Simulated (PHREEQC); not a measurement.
PHREEQC input (ion-association model, phreeqc.dat):

```
SOLUTION 1
  temp 25
  units mol/kgw
  pH 7 charge
  F 0.118
  N(-3) 0.016
  Si 0.00013
END
```

Output (species under 1e-12 mol/kgw left out):

```
Initial solution 1.

-----------------------------Solution composition------------------------------

	Elements           Molality       Moles

	F                 1.180e-01   1.180e-01
	N(-3)             1.600e-02   1.600e-02
	Si                1.300e-04   1.300e-04

----------------------------Description of solution----------------------------

                                       pH  =   2.341      Charge balance
                                       pe  =   4.000
    Specific Conductance (µS/cm,  25°C)  = 3477
                        Density (g/cm³)  =   0.99815
                               Volume (L)  =   1.00450
                        Activity of water  =   0.998
                 Ionic strength (mol/kgw)  =   2.127e-02
                       Mass of water (kg)  =   1.000e+00
                 Total alkalinity (eq/kg)  =  -1.020e-01
                       Temperature (°C)  =  25.00
                  Electrical balance (eq)  =  -9.743e-14
 Percent error, 100*(Cat-|An|)/(Cat+|An|)  =  -0.00
                               Iterations  =  18
                                  Total H  = 1.111779e+02
                                  Total O  = 5.550622e+01

----------------------------Distribution of species----------------------------

                                               Log       Log       Log    mole V
   Species          Molality    Activity  Molality  Activity     Gamma  cm³/mol

   H+              5.139e-03   4.559e-03    -2.289    -2.341    -0.052      0.00
   OH-             2.565e-12   2.215e-12   -11.591   -11.655    -0.064     -3.98
   H2O             5.551e+01   9.977e-01     1.744    -0.001     0.000     18.07
F             1.180e-01
   HF              9.094e-02   9.139e-02    -1.041    -1.039     0.002     12.50
   F-              1.548e-02   1.337e-02    -1.810    -1.874    -0.064     -1.21
   HF2-            5.402e-03   4.687e-03    -2.267    -2.329    -0.062     22.17
   SiF6-2          1.300e-04   7.480e-05    -3.886    -4.126    -0.240     43.00
N(-3)         1.600e-02
   NH4+            1.600e-02   1.373e-02    -1.796    -1.862    -0.066     18.06
   NH3             1.708e-09   1.716e-09    -8.768    -8.765     0.002     24.42
Si            1.300e-04
   SiF6-2          1.300e-04   7.480e-05    -3.886    -4.126    -0.240     43.00

------------------------------Saturation indices-------------------------------

  Phase               SI** log IAP   log K(298 K,   1 atm)

  Chalcedony      -10.15    -13.70   -3.55  SiO2
  H2(g)           -12.73    -15.83   -3.10  H2
  H2O(g)           -1.50     -0.00    1.50  H2O
  NH3(g)          -10.56     -8.77    1.80  NH3
  O2(g)           -57.83    -60.72   -2.89  O2
  Quartz           -9.72    -13.70   -3.98  SiO2
  SiO2(a)         -10.99    -13.70   -2.71  SiO2

**For a gas, SI = log10(fugacity). Fugacity = pressure * phi / 1 atm.
  For ideal gases, phi = 1.
```

Precipitation was switched off in this run. Complexes and solids missing from the database can't appear. SiF6-2 is the database's only silicon fluoride. Rows of some solids may be left out of the saturation table. The pe isn't typed and stays at its default of 4, so the indices of metals, sulfur and redox gases mean little. The printed conductance leaves out ions that have no diffusion coefficient in the database.
